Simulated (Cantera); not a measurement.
FeS + SO₃ + O₂ (roasting and sulfation)

Input: 1 mol FeS, a varied amount of SO₃, 1.1 mol O₂, equilibrated at 0.100 bar.

These are equilibrium values from Cantera (NASA tables, ideal gas, pure condensed phases), not measurements of a reactor. Candidate condensed phases: Fe, FeO, FeS, FeSO₄, FeS₂, Fe₂O₃, Fe₂(SO₄)₃, Fe₃O₄, S; 12 gas species. Mutual solubility and eutectic melting of coexisting phases are not modelled. FeS: taken at fixed stoichiometry. Kinetics and transport are ignored.

Q: Map the stable condensed phases over T = 650, 725, 800, 875, 950, 1025, 1100, 1175, 1250, 1325 K and n(SO₃) in mol = 0.13, 0.36, 0.59, 0.82, 1.1, 1.3, 1.5, 1.7, 2, 2.2, 2.4, 2.7, 2.9.

A: 
```
T in K \ n(SO₃) in mol
         0.13 0.36 0.59 0.82  1.1  1.3  1.5  1.7    2  2.2  2.4  2.7  2.9
   1325     A    A    B    B    B    C    D    D    D    D    D    D    D
   1250     A    A    B    B    B    C    D    D    D    D    D    D    D
   1175     A    A    A    B    B    C    D    D    D    D    D    D    D
   1100     A    A    A    B    B    C    D    D    D    D    D    D    D
   1025     A    A    A    A    B    C    D    D    D    D    D    D    D
    950     A    A    A    A    B    D    D    D    D    D    D    D    D
    875     A    A    A    A    B    D    D    E    E    E    E    E    E
    800     F    F    F    F    B    D    G    G    H    H    H    H    I
    725     F    F    F    F    F    D    G    G    H    H    H    H    I
    650     J    J    J    J    J    D    G    G    H    H    H    H    I
```
A: FeS + Fe₃O₄; B: Fe₃O₄; C: Fe₂O₃ + Fe₃O₄; D: Fe₂O₃; E: Fe₂O₃ + Fe₂(SO₄)₃; F: FeS₂ + Fe₃O₄; G: FeSO₄ + Fe₂O₃; H: FeSO₄ + Fe₂(SO₄)₃; I: Fe₂(SO₄)₃; J: FeS₂ + Fe₂O₃.
